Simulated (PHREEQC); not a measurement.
PHREEQC input (ion-association model, phreeqc.dat):

```
SOLUTION 1
  temp 24
  units mmol/kgw
  pH 7 charge
  Br 4
  Li 4
  Cl 4
  Ba 2
END
```

Output (species under 1e-08 mol/kgw left out):

```
Initial solution 1.

-----------------------------Solution composition------------------------------

	Elements           Molality       Moles

	Ba                2.000e-03   2.000e-03
	Br                4.000e-03   4.000e-03
	Cl                4.000e-03   4.000e-03
	Li                4.000e-03   4.000e-03

----------------------------Description of solution----------------------------

                                       pH  =   7.010      Charge balance
                                       pe  =   4.000
    Specific Conductance (µS/cm,  24°C)  = 909
                        Density (g/cm³)  =   0.99792
                               Volume (L)  =   1.00285
                        Activity of water  =   1.000
                 Ionic strength (mol/kgw)  =   1.000e-02
                       Mass of water (kg)  =   1.000e+00
                 Total alkalinity (eq/kg)  =   1.502e-18
                       Temperature (°C)  =  24.00
                  Electrical balance (eq)  =   4.394e-12
 Percent error, 100*(Cat-|An|)/(Cat+|An|)  =   0.00
                               Iterations  =   3
                                  Total H  = 1.110124e+02
                                  Total O  = 5.550622e+01

----------------------------Distribution of species----------------------------

                                               Log       Log       Log    mole V
   Species          Molality    Activity  Molality  Activity     Gamma  cm³/mol

   H+              1.070e-07   9.776e-08    -6.971    -7.010    -0.039      0.00
   OH-             1.065e-07   9.588e-08    -6.973    -7.018    -0.046     -4.07
   H2O             5.551e+01   9.998e-01     1.744    -0.000     0.000     18.06
Ba            2.000e-03
   Ba+2            2.000e-03   1.326e-03    -2.699    -2.877    -0.178    -12.59
Br            4.000e-03
   Br-             4.000e-03   3.595e-03    -2.398    -2.444    -0.046     24.58
Cl            4.000e-03
   Cl-             4.000e-03   3.604e-03    -2.398    -2.443    -0.045     18.11
Li            4.000e-03
   Li+             4.000e-03   3.627e-03    -2.398    -2.440    -0.043     -1.32

------------------------------Saturation indices-------------------------------

  Phase               SI** log IAP   log K(297 K,   1 atm)

  H2(g)           -22.07    -25.17   -3.10  H2
  H2O(g)           -1.53     -0.00    1.53  H2O
  O2(g)           -39.49    -42.37   -2.89  O2

**For a gas, SI = log10(fugacity). Fugacity = pressure * phi / 1 atm.
  For ideal gases, phi = 1.
```

This is a speciation only: nothing precipitates in the calculation. Species that the database lacks are ignored. Rows of some solids may be left out of the saturation table. The pe isn't typed and stays at its default of 4, so the indices of metals, sulfur and redox gases mean little.
